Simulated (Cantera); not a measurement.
Input: 1 mol SiO₂, 0.87 mol CO, a varied amount of H₂, equilibrated at 0.00133 bar.

Method: chemical equilibrium by Gibbs-energy minimisation in Cantera with the NASA 1993 tables (ideal gas, pure condensed phases). Candidate condensed phases: C, C₆H₆, C₇H₈, C₈H₁₈, H₂O, Si, SiC, SiO₂; 123 gas species. The tables hold silica as quartz up to 1696 K and as liquid above; real silica turns to tridymite and cristobalite and melts near 1996 K. The numbers say what is thermodynamically allowed, not how fast it happens.

Stable condensed phases, one row left out:

```
T in K \ n(H₂) in mol
         2.5   3 3.7 4.5 5.4 6.6 8.1 9.9  12  15  18
   2325    A   A   A   A   A   A   A   A   A   A   A
   2250    A   A   A   A   A   A   A   A   A   A   A
   2175    A   A   A   A   A   A   A   A   A   A   A
   2100    A   A   A   A   A   A   A   A   A   A   A
   1950    B   B   B   B   B   A   A   A   A   A   A
   1875    B   B   B   B   B   B   B   B   A   A   A
   1800    B   B   B   B   B   B   B   B   B   B   B
   1725    B   B   B   B   B   B   B   B   B   B   B
   1650    B   B   B   B   B   B   B   B   B   B   B
```

A: gas only; B: SiO₂.

Problem. Give the row for 2025 K.

Solution. 2.5: SiO₂; 3: SiO₂; 3.7: gas only; 4.5: gas only; 5.4: gas only; 6.6: gas only; 8.1: gas only; 9.9: gas only; 12: gas only; 15: gas only; 18: gas only.
